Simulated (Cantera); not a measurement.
Charge: 1 mol CH4, 0.81 mol CO2, 7.3 mol H2, held at 2400 K and 278 Torr.

Method: chemical equilibrium by Gibbs-energy minimisation in Cantera with the NASA 1993 tables (ideal gas, pure condensed phases). Candidate condensed phases: C, C6H6, C7H8, C8H18, H2O; 110 gas species. Kinetics and transport are ignored.

Base state: H2 0.824, CO 0.147, H 0.0237, C2H2 (acetylene) 0.00574, CH4 4.46e-5, CH3 2.36e-5, C4H2 1.65e-5 (mole fractions); condensed: C(graphite).

Problem. What changes in the equilibrium state with this change: CH4 replaced by acetone?

Solution. 
| species | before | after |
|---|---|---|
| H2 | 0.824 | 0.771 |
| CO | 0.147 | 0.200 |
| H | 0.0237 | 0.0230 |
| CH4 | 4.46e-5 | 3.91e-5 |
| CH3 | 2.36e-5 | 2.14e-5 |
| C(graphite), mol | 0.0612 | 1.05 |
The feed counts by its element totals alone.
